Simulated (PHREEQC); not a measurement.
PHREEQC input (Pitzer model, pitzer.dat):

```
SOLUTION 1
  temp 25
  units mol/kgw
  pH 7 charge
  S(6) 1
  Na 0.28
END
```

Output (species under 1e-12 mol/kgw left out):

```
Initial solution 1.

-----------------------------Solution composition------------------------------

	Elements           Molality       Moles

	Na                2.800e-01   2.800e-01
	S(6)              1.000e+00   1.000e+00

----------------------------Description of solution----------------------------

                                       pH  =   0.039      Charge balance
                                       pe  =   4.000
    Specific Conductance (µS/cm,  25°C)  = 236763
                        Density (g/cm³)  =   1.06261
                               Volume (L)  =   1.03917
                        Activity of water  =   0.963
                 Ionic strength (mol/kgw)  =   1.482e+00
                       Mass of water (kg)  =   1.000e+00
                 Total alkalinity (eq/kg)  =  -1.720e+00
                       Temperature (°C)  =  25.00
                  Electrical balance (eq)  =  -1.266e-12
 Percent error, 100*(Cat-|An|)/(Cat+|An|)  =  -0.00
                               Iterations  =  22
                         Gamma iterations  =   5
                      Osmotic coefficient  =   0.94212
                         Density of water  =   0.99704
                                  Total H  = 1.127324e+02
                                  Total O  = 5.950622e+01

----------------------------Distribution of species----------------------------

                                                    MacInnes  MacInnes
                                MacInnes       Log       Log       Log    mole V
   Species          Molality    Activity  Molality  Activity     Gamma  cm³/mol

   H+              9.608e-01   9.132e-01    -0.017    -0.039    -0.022      0.00
   H2O             5.551e+01   9.627e-01     1.744    -0.017     0.000     18.07
Na            2.800e-01
   Na+             2.800e-01   2.264e-01    -0.553    -0.645    -0.092     -0.07
S(6)          1.000e+00
   HSO4-           7.592e-01   5.181e-01    -0.120    -0.286    -0.166     41.27
   SO4-2           2.408e-01   5.956e-03    -0.618    -2.225    -1.607     20.32

------------------------------Saturation indices-------------------------------

  Phase               SI** log IAP   log K(298 K,   1 atm)

  H2O(g)           -1.52     -0.02    1.50  H2O
  Mirabilite       -2.44     -3.68   -1.24  Na2SO4:10H2O
  Thenardite       -3.21     -3.52   -0.30  Na2SO4

**For a gas, SI = log10(fugacity). Fugacity = pressure * phi / 1 atm.
  For ideal gases, phi = 1.
```

This is a speciation only: nothing precipitates in the calculation. In brines, pH and single-ion activities rest on the MacInnes convention. Rows of some solids may be left out of the saturation table. The pe isn't typed and stays at its default of 4, so the indices of metals, sulfur and redox gases mean little.
